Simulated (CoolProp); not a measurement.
A single-stage vapour-compression cycle with the fluid: evaporating at 277.15 K (dew point), condensing at 328.15 K (bubble point), superheat 2 K, subcooling 0 K, compressor efficiency 0.9, no pressure losses. The same conditions are run with several fluids, on thermodynamics alone (safety and materials aside).

Values from CoolProp's reference Helmholtz-energy equation of state of each fluid (CF3OCH3 (HFE-143m): Akasaka 2012; n-pentane: Thol 2019; n-perfluoropentane: Gao 2022; hydrogen sulfide: Lemmon 2006; 1-butene: Lemmon 2005; R227EA: Lemmon 2016).

Question: Rank CF3OCH3 (HFE-143m), n-pentane, n-perfluoropentane, hydrogen sulfide, 1-butene, R227EA by cooling COP, highest first.

Answer: n-pentane (3.92), 1-butene (3.88), hydrogen sulfide (3.63), CF3OCH3 (HFE-143m) (3.52), R227EA (3.09), n-perfluoropentane (2.96)

```json
[
 {"fluid": "CF3OCH3 (HFE-143m)", "pressure ratio": "4.30", "discharge temperature (K)": "333.5", "refrigerating effect (kJ/kg)": "120", "volumetric capacity (kJ/m³)": "1700"},
 {"fluid": "n-pentane", "pressure ratio": "6.34", "discharge temperature (K)": "328.1", "refrigerating effect (kJ/kg)": "266", "volumetric capacity (kJ/m³)": "246"},
 {"fluid": "n-perfluoropentane", "pressure ratio": "6.60", "discharge temperature (K)": "328.1", "refrigerating effect (kJ/kg)": "45.3", "volumetric capacity (kJ/m³)": "208"},
 {"fluid": "hydrogen sulfide", "pressure ratio": "3.40", "discharge temperature (K)": "389.3", "refrigerating effect (kJ/kg)": "341", "volumetric capacity (kJ/m³)": "6600"},
 {"fluid": "1-butene", "pressure ratio": "4.53", "discharge temperature (K)": "333.6", "refrigerating effect (kJ/kg)": "266", "volumetric capacity (kJ/m³)": "1010"},
 {"fluid": "R227EA", "pressure ratio": "4.60", "discharge temperature (K)": "328.2", "refrigerating effect (kJ/kg)": "62.9", "volumetric capacity (kJ/m³)": "1140"}
]
```

The compression ends wet for: n-pentane; n-perfluoropentane; R227EA.
